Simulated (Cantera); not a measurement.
Input (Python, Cantera) and output of one run.

```python
import numpy as np
import cantera as ct

gas_names = """
    C CF CF2 CF3 CF4 CH CHF3 CH2 CH2F2 CH3 CH3F CH4 C2 C2F2 C2F4 C2H C2HF C2H2,acetylene C2H2,vinylidene
    C2H3,vinyl C2H4 C2H5 C2H6 C3 C3H3,propargyl C3H4,allene C3H4,propyne C3H4,cyclo- C3H5,allyl
    C3H6,propylene C3H6,cyclo- C3H7,n-propyl C3H7,i-propyl C3H8 C4 C4H2 C4H4,1,3-cyclo- C4H6,butadiene
    C4H6,2-butyne C4H6,cyclo- C4H8,1-butene C4H8,cis2-buten C4H8,tr2-butene C4H8,isobutene C4H8,cyclo-
    C4H9,n-butyl C4H9,i-butyl C4H9,s-butyl C4H9,t-butyl C4H10,isobutane C4H10,n-butane C5 C5H6,1,3cyclo-
    C5H8,cyclo- C5H10,1-pentene C5H10,cyclo- C5H11,pentyl C5H11,t-pentyl C5H12,n-pentane C5H12,i-pentane
    CH3C(CH3)2CH3 C6H2 C6H5,phenyl C6H6 C6H10,cyclo- C6H12,1-hexene C6H12,cyclo- C6H13,n-hexyl
    C7H7,benzyl C7H8 C7H14,1-heptene C7H15,n-heptyl C7H16,n-heptane C8H8,styrene C8H10,ethylbenz
    C8H16,1-octene C8H17,n-octyl C8H18,isooctane C8H18,n-octane C9H19,n-nonyl C10H8,naphthale
    C10H21,n-decyl C12H9,o-bipheny C12H10,bipheny F F2 H HF H2 H2F2 H3F3 H4F4 H5F5 H6F6 H7F7 Si SiC SiC2
    SiC4H12 SiF SiF2 SiF3 SiF4 SiH SiHF3 SiH2 SiH2F2 SiH3 SiH3F SiH4 Si2 Si2C Si3
""".split()
cond_names = """
    C(gr) C6H6(L) C7H8(L) C8H18(L),n-octa Si(cr) Si(L) SiC(b)
""".split()


def load(file, names, dense=False):
    # The tables refer to 1 bar. Condensed volumes are neglected.
    table = {s.name: s for s in ct.Species.list_from_file(file)}
    out = []
    for n in names:
        d = dict(table[n].input_data)
        d["thermo"] = dict(d["thermo"], **{"reference-pressure": 1e5})
        if dense:
            d["equation-of-state"] = {"model": "constant-volume", "density": "1e6 g/cm^3"}
        out.append(ct.Species.from_dict(d))
    return out


gas = ct.Solution(thermo="ideal-gas", species=load("nasa_gas.yaml", gas_names))
cond = {s.name: ct.Solution(thermo="fixed-stoichiometry", species=[s], name=s.name)
        for s in load("nasa_condensed.yaml", cond_names, dense=True)}
atoms = {
    'CH2F2': {'C': 1, 'H': 2, 'F': 2},
    'Si': {'Si': 1},
    'H2': {'H': 2},
}
top_T = {'C(gr)': 4500, 'SiC(b)': 3050}  # K; cautious upper limits of use, not melting points


def equilibrate(T, P, feed):
    n = {}
    for name, mol in feed.items():
        for a, k in atoms[name].items():
            n[a] = n.get(a, 0.0) + k * mol
    gas.TPX = T, P, n
    mass = sum(n.values()) * gas.mean_molecular_weight
    gas.equilibrate("TP")
    valid = [c for c in cond.values() if c.min_temp <= T <= top_T.get(c.name, c.max_temp)]
    mix = ct.Mixture([(gas, mass / gas.mean_molecular_weight)] + [(c, 0.0) for c in valid])
    mix.T, mix.P = T, P
    mix.equilibrate("TP", solver="vcs", rtol=1e-11, max_steps=5000)
    return mix


results = []
feed = {'CH2F2': 1, 'Si': 0.018, 'H2': 2.9}  # mol
for P in [1, 6.8, 46, 320, 2200, 15000, 100000]:
    for T in [2525, 2575, 2625, 2675, 2725, 2775, 2825, 2875, 2925, 2975, 3025, 3075]:
        mix = equilibrate(T, P, feed)
        results.append((T, P, feed, dict(zip(mix.species_names, mix.species_moles))))

for T, P, feed, n in results:
    print(f"{T:7g} {P:10.4g}  " + (" + ".join(c for c in cond_names if n.get(c, 0) > 1e-12) or "gas only"))
```

It prints:

```
   2525          1  gas only
   2575          1  gas only
   2625          1  gas only
   2675          1  gas only
   2725          1  gas only
   2775          1  gas only
   2825          1  gas only
   2875          1  gas only
   2925          1  gas only
   2975          1  gas only
   3025          1  gas only
   3075          1  gas only
   2525        6.8  C(gr)
   2575        6.8  C(gr)
   2625        6.8  gas only
   2675        6.8  gas only
   2725        6.8  gas only
   2775        6.8  gas only
   2825        6.8  gas only
   2875        6.8  gas only
   2925        6.8  gas only
   2975        6.8  gas only
   3025        6.8  gas only
   3075        6.8  gas only
   2525         46  C(gr)
   2575         46  C(gr)
   2625         46  C(gr)
   2675         46  C(gr)
   2725         46  C(gr)
   2775         46  gas only
   2825         46  gas only
   2875         46  gas only
   2925         46  gas only
   2975         46  gas only
   3025         46  gas only
   3075         46  gas only
   2525        320  C(gr)
   2575        320  C(gr)
   2625        320  C(gr)
   2675        320  C(gr)
   2725        320  C(gr)
   2775        320  C(gr)
   2825        320  C(gr)
   2875        320  C(gr)
   2925        320  gas only
   2975        320  gas only
   3025        320  gas only
   3075        320  gas only
   2525       2200  C(gr)
   2575       2200  C(gr)
   2625       2200  C(gr)
   2675       2200  C(gr)
   2725       2200  C(gr)
   2775       2200  C(gr)
   2825       2200  C(gr)
   2875       2200  C(gr)
   2925       2200  C(gr)
   2975       2200  C(gr)
   3025       2200  C(gr)
   3075       2200  gas only
   2525    1.5e+04  C(gr)
   2575    1.5e+04  C(gr)
   2625    1.5e+04  C(gr)
   2675    1.5e+04  C(gr)
   2725    1.5e+04  C(gr)
   2775    1.5e+04  C(gr)
   2825    1.5e+04  C(gr)
   2875    1.5e+04  C(gr)
   2925    1.5e+04  C(gr)
   2975    1.5e+04  C(gr)
   3025    1.5e+04  C(gr)
   3075    1.5e+04  C(gr)
   2525      1e+05  C(gr)
   2575      1e+05  C(gr)
   2625      1e+05  C(gr)
   2675      1e+05  C(gr)
   2725      1e+05  C(gr)
   2775      1e+05  C(gr)
   2825      1e+05  C(gr)
   2875      1e+05  C(gr)
   2925      1e+05  C(gr)
   2975      1e+05  C(gr)
   3025      1e+05  C(gr)
   3075      1e+05  C(gr)
```

Cantera equilibrium calculation (NASA polynomials, part measured and part estimated; ideal gas, pure solids and liquids). The tables' values for SiF2, SiF3 are old estimates.
